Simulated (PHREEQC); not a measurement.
PHREEQC input (ion-association model, phreeqc.dat):

```
SOLUTION 1
  temp 25
  units mmol/kgw
  pH 7 charge
  C(4) 1.905
  K 3.8
END
```

Output (species under 1e-12 mol/kgw left out):

```
Initial solution 1.

-----------------------------Solution composition------------------------------

	Elements           Molality       Moles

	C(4)              1.905e-03   1.905e-03
	K                 3.800e-03   3.800e-03

----------------------------Description of solution----------------------------

                                       pH  =  10.663      Charge balance
                                       pe  =   4.000
    Specific Conductance (µS/cm,  25°C)  = 561
                        Density (g/cm³)  =   0.99728
                               Volume (L)  =   1.00300
                        Activity of water  =   1.000
                 Ionic strength (mol/kgw)  =   5.191e-03
                       Mass of water (kg)  =   1.000e+00
                 Total alkalinity (eq/kg)  =   3.800e-03
                       Total CO2 (mol/kg)  =   1.905e-03
                       Temperature (°C)  =  25.00
                  Electrical balance (eq)  =   4.188e-15
 Percent error, 100*(Cat-|An|)/(Cat+|An|)  =   0.00
                               Iterations  =   8
                                  Total H  = 1.110135e+02
                                  Total O  = 5.551244e+01

----------------------------Distribution of species----------------------------

                                               Log       Log       Log    mole V
   Species          Molality    Activity  Molality  Activity     Gamma  cm³/mol

   OH-             5.041e-04   4.662e-04    -3.297    -3.331    -0.034     -4.06
   H+              2.328e-11   2.171e-11   -10.633   -10.663    -0.030      0.00
   H2O             5.551e+01   9.999e-01     1.744    -0.000     0.000     18.07
C(4)          1.905e-03
   CO3-2           1.391e-03   1.030e-03    -2.857    -2.987    -0.130     -5.12
   HCO3-           5.141e-04   4.769e-04    -3.289    -3.322    -0.033     24.73
   CO2             2.325e-08   2.328e-08    -7.634    -7.633     0.001     34.43
K             3.800e-03
   K+              3.800e-03   3.515e-03    -2.420    -2.454    -0.034      9.04

------------------------------Saturation indices-------------------------------

  Phase               SI** log IAP   log K(298 K,   1 atm)

  CO2(g)           -6.16     -7.63   -1.47  CO2
  H2(g)           -29.38    -32.48   -3.10  H2
  H2O(g)           -1.50     -0.00    1.50  H2O
  O2(g)           -24.53    -27.43   -2.89  O2

**For a gas, SI = log10(fugacity). Fugacity = pressure * phi / 1 atm.
  For ideal gases, phi = 1.
```

This is a speciation only: nothing precipitates in the calculation. Rows of some solids may be left out of the saturation table. The pe isn't typed and stays at its default of 4, so the indices of metals, sulfur and redox gases mean little.
